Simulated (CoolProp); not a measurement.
The fluid at 394.69 K and 2.48 MPa flows at 2.2 m/s in a round tube of 1 mm bore and 45 µm roughness, fully developed (64/Re and Nu = 3.66 if laminar; Colebrook and Gnielinski if turbulent). The same conditions are run with several fluids, on thermodynamics alone (safety and materials aside).

Model: reference Helmholtz-energy equation of state of each fluid (R13: Platzer 1990; R1234ze(E): Thol 2016; methane: Setzmann 1991; R507A: Lemmon 2003; propylene: Lemmon 2013), in CoolProp. The equations of Platzer and Polt are older, rougher fits. Blends and air are pseudo-pure fits.

### Question
Rank R13, R1234ze(E), methane, R507A, propylene by Reynolds number, highest first.

### Answer
R1234ze(E) (14600), R507A (11200), R13 (9810), propylene (6660), methane (1870)

```json
[
 {"fluid": "R13", "Darcy friction factor": "0.0706", "pressure drop (Pa/m)": "14800", "heat-transfer coefficient (W/(m² K))": "1540", "mass flow (kg/h)": "0.538"},
 {"fluid": "R1234ze(E)", "Darcy friction factor": "0.0698", "pressure drop (Pa/m)": "19500", "heat-transfer coefficient (W/(m² K))": "2830", "mass flow (kg/h)": "0.718"},
 {"fluid": "methane", "Darcy friction factor": "0.0342", "pressure drop (Pa/m)": "1010", "heat-transfer coefficient (W/(m² K))": "184", "mass flow (kg/h)": "0.0763"},
 {"fluid": "R507A", "Darcy friction factor": "0.0703", "pressure drop (Pa/m)": "15100", "heat-transfer coefficient (W/(m² K))": "2020", "mass flow (kg/h)": "0.552"},
 {"fluid": "propylene", "Darcy friction factor": "0.0717", "pressure drop (Pa/m)": "6560", "heat-transfer coefficient (W/(m² K))": "1590", "mass flow (kg/h)": "0.235"}
]
```

Transport values come from each fluid's own correlations; those of R13, R1234ze(E), propylene are estimates that may be off by 10 % or more.
